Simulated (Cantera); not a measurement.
A perfectly stirred reactor is fed with C2H4 : O2 : N2 = 0.03 : 0.0022 : 1 (molar parts), at 500000 Pa; it is held at 1348 K, and followed from long to short residence time.

Detailed kinetics in Cantera: GRI-Mech 3.0 (53 species, 325 reactions). GRI-Mech 3.0 was tuned for natural gas; its chemistry of ethylene as a main component is partial and can be far from experiment. GRI-Mech 3.0 stops at C3 and has no aromatics, soot or wall deposition, so with more carbon than oxygen in the feed, carbon stays in small species such as C2H2 where larger ones or solid carbon would form.

Question: What does this change do: temperature 1348 to 1525 K?

Answer: 
| quantity | before | after |
|---|---|---|
| x(C2H4) at τ = 27.0 s | 0.00291 | 0.000710 |
| x(O2) at τ = 27.0 s | 3.39e-6 | 8.43e-7 |
| x(HO2) at τ = 27.0 s | 5.97e-10 | 1.97e-10 |
| x(O) at τ = 27.0 s | 2.52e-12 | 2.21e-12 |
| x(CH2O) at τ = 27.0 s | 1.51e-7 | 6.29e-9 |
| x(C2H4) at τ = 78.0 ms | 0.00716 | 0.00149 |
| x(O2) at τ = 78.0 ms | 9.50e-5 | 9.14e-5 |
| x(HO2) at τ = 78.0 ms | 9.70e-8 | 4.41e-8 |
| x(O) at τ = 78.0 ms | 8.11e-10 | 6.95e-10 |
| x(CH2O) at τ = 78.0 ms | 6.12e-6 | 8.46e-7 |

Question: What does this change do: N2 1 to 2.1 parts?

Answer: 
```
quantity                  before     after
----------------------  --------  --------
x(C2H4) at τ = 27.0 s    0.00291  0.000964
x(O2) at τ = 27.0 s      3.39e-6   3.33e-6
x(HO2) at τ = 27.0 s    5.97e-10  6.22e-10
x(O) at τ = 27.0 s      2.52e-12  2.45e-12
x(CH2O) at τ = 27.0 s    1.51e-7   8.35e-8
x(C2H4) at τ = 78.0 ms   0.00716   0.00308
x(O2) at τ = 78.0 ms     9.50e-5   8.36e-5
x(HO2) at τ = 78.0 ms    9.70e-8   7.78e-8
x(O) at τ = 78.0 ms     8.11e-10  7.58e-10
x(CH2O) at τ = 78.0 ms   6.12e-6   3.09e-6
```
